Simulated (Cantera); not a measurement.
Cantera with NASA thermochemical tables; ideal gases at 1 bar, condensed phases pure. Values are per mole of reaction as written; species without (g) are pure solids or liquids, kept so even where they would boil at 1 bar.

Question: Between 523 and 773 K, where is each reaction favourable under standard conditions?
- TiCl3 ⇌ 3 Cl(g) + Ti
- TiCl2 + Cl(g) ⇌ TiCl3(g)
- TiCl4(g) + H(g) ⇌ TiCl3(g) + HCl(g)

Answer: 
- TiCl3 ⇌ 3 Cl(g) + Ti: ΔG° is 884 kJ at 523 K and 788 kJ at 773 K; it stays positive (K < 1). ΔH° is 1083 kJ and ΔS° 381 J/K at 773 K.
- TiCl2 + Cl(g) ⇌ TiCl3(g): ΔG° is -178 kJ at 523 K and -190 kJ at 773 K; it stays negative (K > 1). ΔH° is -154 kJ and ΔS° 47 J/K at 773 K.
- TiCl4(g) + H(g) ⇌ TiCl3(g) + HCl(g): ΔG° is -103 kJ at 523 K and -109 kJ at 773 K; it stays negative (K > 1). ΔH° is -93 kJ and ΔS° 22 J/K at 773 K.
